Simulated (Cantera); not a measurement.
A Cantera script and what it prints.

```python
import numpy as np
import cantera as ct

gas_names = """
    AL ALN AL2 N N2
""".split()
cond_names = """
    AL(cr) AL(L) ALN(s)
""".split()


def load(file, names, dense=False):
    # The tables refer to 1 bar. Condensed volumes are neglected.
    table = {s.name: s for s in ct.Species.list_from_file(file)}
    out = []
    for n in names:
        d = dict(table[n].input_data)
        d["thermo"] = dict(d["thermo"], **{"reference-pressure": 1e5})
        if dense:
            d["equation-of-state"] = {"model": "constant-volume", "density": "1e6 g/cm^3"}
        out.append(ct.Species.from_dict(d))
    return out


gas = ct.Solution(thermo="ideal-gas", species=load("nasa_gas.yaml", gas_names))
cond = {s.name: ct.Solution(thermo="fixed-stoichiometry", species=[s], name=s.name)
        for s in load("nasa_condensed.yaml", cond_names, dense=True)}
atoms = {
    'AlN': {'AL': 1, 'N': 1},
    'N2': {'N': 2},
}
top_T = {'ALN(s)': 2750}  # K; cautious upper limits of use, not melting points


def equilibrate(T, P, feed):
    n = {}
    for name, mol in feed.items():
        for a, k in atoms[name].items():
            n[a] = n.get(a, 0.0) + k * mol
    gas.TPX = T, P, n
    mass = sum(n.values()) * gas.mean_molecular_weight
    gas.equilibrate("TP")
    valid = [c for c in cond.values() if c.min_temp <= T <= top_T.get(c.name, c.max_temp)]
    mix = ct.Mixture([(gas, mass / gas.mean_molecular_weight)] + [(c, 0.0) for c in valid])
    mix.T, mix.P = T, P
    mix.equilibrate("TP", solver="vcs", rtol=1e-11, max_steps=5000)
    return mix


results = []
feed = {'AlN': 1, 'N2': 0.011}  # mol
P = 46000  # Pa
for T in [1623, 1773, 1923, 2073, 2223, 2373, 2523, 2673, 2823, 2973]:
    mix = equilibrate(T, P, feed)
    results.append((T, P, feed, dict(zip(mix.species_names, mix.species_moles))))

top = {s: max(r[3][s] / sum(r[3][g] for g in gas_names) for r in results) for s in gas_names}
cols = sorted((s for s in top if top[s] > 1e-06), key=lambda s: -top[s])[:7]
seen = [c for c in cond_names if any(r[3].get(c, 0) > 1e-12 for r in results)]
print("log10 of partial pressures in bar; condensed amounts in mol")
print(f"{'T/K':>10s}" + "".join(f"{s[:9]:>10s}" for s in cols + seen))
for T, P, feed, n in results:
    ng = sum(n[g] for g in gas_names)
    print(f"{T:10.4g}" + "".join(f"{np.log10(max(n[s] / ng * P / 1e5, 1e-99)):10.3f}" for s in cols)
          + "".join(f"{n.get(c, 0):10.4g}" for c in seen))
```

Output:

```
log10 of partial pressures in bar; condensed amounts in mol
       T/K        N2        AL       AL2         N       ALN    ALN(s)
      1623    -0.337    -8.361   -16.188   -12.122   -16.457         1
      1773    -0.337    -6.633   -13.203   -10.817   -14.205         1
      1923    -0.337    -5.179   -10.693    -9.715   -12.308         1
      2073    -0.337    -3.939    -8.554    -8.772   -10.690         1
      2223    -0.339    -2.870    -6.709    -7.956    -9.293         1
      2373    -0.348    -1.933    -5.094    -7.246    -8.076    0.9997
      2523    -0.425    -1.077    -3.609    -6.655    -7.007    0.9972
      2673    -0.806    -0.520    -2.698    -6.286    -6.418         0
      2823    -0.807    -0.519    -2.876    -5.786    -6.217         0
      2973    -0.807    -0.518    -3.037    -5.336    -6.037         0
```

These are equilibrium values from Cantera (NASA tables, ideal gas, pure condensed phases), not measurements of a reactor.
